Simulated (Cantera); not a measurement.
What does this Cantera script print?

```python
import numpy as np
import cantera as ct

gas_names = [...]  # 93 gases of nasa_gas.yaml made of C, H, N, Ti
cond_names = """
    C(gr) C6H6(L) C7H8(L) C8H18(L),n-octa Ti(a) Ti(b) Ti(L) TiC(s) TiC(L) TiN(s) TiN(L)
""".split()


# ... load() reads the species with a 1 bar reference pressure and builds the phases ...
atoms = {
    'Ti(NMe2)4': {'Ti': 1, 'C': 8, 'H': 24, 'N': 4},
    'CH4': {'C': 1, 'H': 4},
    'H2': {'H': 2},
}
top_T = {'C(gr)': 4500}  # K; cautious upper limits of use, not melting points


# ... equilibrate(T, P, feed) seeds the gas with the atoms and calls Mixture.equilibrate('TP', solver="vcs", rtol=1e-11, max_steps=5000) ...
results = []
feed = {'Ti(NMe2)4': 1, 'CH4': 0.28, 'H2': 75}  # mol
P = 77  # Pa
for T in [1125, 1175, 1225, 1275, 1325, 1375, 1425, 1475]:
    mix = equilibrate(T, P, feed)
    results.append((T, P, feed, dict(zip(mix.species_names, mix.species_moles))))
    x = sorted(zip(gas.X, gas.species_names), reverse=True)
    print(f"T = {T:g} K  P = {P:g} Pa  gas = {mix.phase_moles(0):.4g} mol")
    print("   x: " + "  ".join(f"{s} {v:.3e}" for v, s in x if v > 1e-05))
    print("   condensed (mol): " + ("  ".join(f"{mix.phase(i).name} {mix.phase_moles(i):.4g}"
          for i in range(1, mix.n_phases) if mix.phase_moles(i) > 1e-12) or "none"))
```

It prints:

```
T = 1125 K  P = 77 Pa  gas = 89.06 mol
   x: H2 9.831e-01  N2 1.684e-02  CH4 2.147e-05
   condensed (mol): C(gr) 8.278  TiN(s) 1
T = 1175 K  P = 77 Pa  gas = 89.06 mol
   x: H2 9.831e-01  N2 1.684e-02  CH4 1.425e-05
   condensed (mol): C(gr) 8.278  TiN(s) 1
T = 1225 K  P = 77 Pa  gas = 89.56 mol
   x: H2 9.776e-01  N2 2.232e-02  HCN 1.444e-05  H 1.110e-05
   condensed (mol): C(gr) 7.278  TiC(s) 1
T = 1275 K  P = 77 Pa  gas = 89.56 mol
   x: H2 9.776e-01  N2 2.232e-02  H 2.627e-05  HCN 2.405e-05
   condensed (mol): C(gr) 7.277  TiC(s) 1
T = 1325 K  P = 77 Pa  gas = 89.56 mol
   x: H2 9.776e-01  N2 2.231e-02  H 5.827e-05  HCN 3.852e-05
   condensed (mol): C(gr) 7.276  TiC(s) 1
T = 1375 K  P = 77 Pa  gas = 89.57 mol
   x: H2 9.775e-01  N2 2.230e-02  H 1.221e-04  HCN 5.960e-05
   condensed (mol): C(gr) 7.274  TiC(s) 1
T = 1425 K  P = 77 Pa  gas = 89.57 mol
   x: H2 9.774e-01  N2 2.228e-02  H 2.430e-04  HCN 8.937e-05
   condensed (mol): C(gr) 7.271  TiC(s) 1
T = 1475 K  P = 77 Pa  gas = 89.58 mol
   x: H2 9.771e-01  N2 2.226e-02  H 4.620e-04  HCN 1.303e-04
   condensed (mol): C(gr) 7.267  TiC(s) 1
```

Equilibrium computed with Cantera from the NASA thermochemical tables; the gas is ideal and each condensed phase is pure. The feed counts by its element totals alone. TiN, TiC: taken at fixed stoichiometry. Condensed phases not in the tables: solid solutions among these carbides, nitrides and lower oxides.
